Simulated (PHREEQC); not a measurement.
PHREEQC input (ion-association model, wateq4f.dat):

```
SOLUTION_SPECIES
  PO4-3 + 3H+ = H3PO4  # constants of phreeqc.dat
    -log_k 21.721
    -delta_h -10.1 kJ
SOLUTION 1
  temp 25
  units mol/kgw
  pH 7 charge
  P 0.0016
  Na 0.0016
  N(-3) 0.00016
  Cl 0.061
  K 0.061
END
```

Output (species under 1e-10 mol/kgw left out):

```
Initial solution 1.

-----------------------------Solution composition------------------------------

	Elements           Molality       Moles

	Cl                6.100e-02   6.100e-02
	K                 6.100e-02   6.100e-02
	N(-3)             1.600e-04   1.600e-04
	Na                1.600e-03   1.600e-03
	P                 1.600e-03   1.600e-03

----------------------------Description of solution----------------------------

                                       pH  =   5.961      Charge balance
                                       pe  =   4.000
                        Activity of water  =   0.998
                 Ionic strength (mol/kgw)  =   6.291e-02
                       Mass of water (kg)  =   1.000e+00
                 Total alkalinity (eq/kg)  =   1.600e-04
                       Temperature (°C)  =  25.00
                  Electrical balance (eq)  =   1.883e-15
 Percent error, 100*(Cat-|An|)/(Cat+|An|)  =   0.00
                               Iterations  =   9
                                  Total H  = 1.110161e+02
                                  Total O  = 5.551262e+01

----------------------------Distribution of species----------------------------

                                               Log       Log       Log    mole V
   Species          Molality    Activity  Molality  Activity     Gamma  cm³/mol

   H+              1.295e-06   1.093e-06    -5.888    -5.961    -0.073      0.00
   OH-             1.148e-08   9.136e-09    -7.940    -8.039    -0.099     (0)
   H2O             5.551e+01   9.979e-01     1.744    -0.001     0.000     18.07
Cl            6.100e-02
   Cl-             6.100e-02   4.864e-02    -1.215    -1.313    -0.098     (0)
K             6.100e-02
   K+              6.099e-02   4.863e-02    -1.215    -1.313    -0.098     (0)
   KHPO4-          7.745e-06   6.317e-06    -5.111    -5.199    -0.089     (0)
N(-3)         1.600e-04
   NH4+            1.599e-04   1.292e-04    -3.796    -3.889    -0.093     (0)
   NH3             6.734e-08   6.734e-08    -7.172    -7.172     0.000     (0)
Na            1.600e-03
   Na+             1.600e-03   1.296e-03    -2.796    -2.887    -0.091     (0)
   NaHPO4-         2.064e-07   1.683e-07    -6.685    -6.774    -0.089     (0)
P             1.600e-03
   H2PO4-          1.438e-03   1.173e-03    -2.842    -2.931    -0.089     (0)
   HPO4-2          1.535e-04   6.662e-05    -3.814    -4.176    -0.362     (0)
   KHPO4-          7.745e-06   6.317e-06    -5.111    -5.199    -0.089     (0)
   NaHPO4-         2.064e-07   1.683e-07    -6.685    -6.774    -0.089     (0)
   H3PO4           1.861e-07   1.889e-07    -6.730    -6.724     0.006     (0)
   PO4-3           1.795e-10   2.747e-11    -9.746   -10.561    -0.815     (0)

------------------------------Saturation indices-------------------------------

  Phase               SI** log IAP   log K(298 K,   1 atm)

  H2(g)           -19.92    -23.07   -3.15  H2
  H2O(g)           -1.51     -0.00    1.51  H2O
  Halite           -5.78     -4.20    1.58  NaCl
  NH3(g)           -8.94     -7.17    1.77  NH3
  O2(g)           -43.34    -46.24   -2.89  O2

**For a gas, SI = log10(fugacity). Fugacity = pressure * phi / 1 atm.
  For ideal gases, phi = 1.
```

This is a speciation only: nothing precipitates in the calculation. H3PO4, which wateq4f.dat lacks, is added to it with the constant of phreeqc.dat. Rows of some solids may be left out of the saturation table. The pe isn't typed and stays at its default of 4, so the indices of metals, sulfur and redox gases mean little.
